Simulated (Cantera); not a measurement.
Feed: 1 mol acetone, 0.18 mol NH3, 46 mol N2, 3.9 mol H2O, at 848.15 K and 7.00 mbar.

Cantera equilibrium calculation (NASA polynomials, part measured and part estimated; ideal gas, pure solids and liquids). Candidate condensed phases: C, C6H6, C7H8, C8H18, H2O; 136 gas species. The feed counts by its element totals alone. Rates play no part.

Base state: N2 0.819, H2 0.111, CO 0.0363, CO2 0.0170, H2O 0.0168 (mole fractions); condensed: gas only.

**Question.** What changes in the equilibrium state with this change: H2O from 3.9 to 0.022 mol?

**Answer.** 
| species | before | after |
|---|---|---|
| N2 | 0.819 | 0.915 |
| H2 | 0.111 | 0.0652 |
| CO | 0.0363 | 0.0201 |
| CO2 | 0.0170 | 6.41e-5 |
| H2O | 0.0168 | 6.74e-5 |
| CH4 | 6.76e-7 | 1.90e-5 |
| C(graphite), mol | 0 | 1.98 |
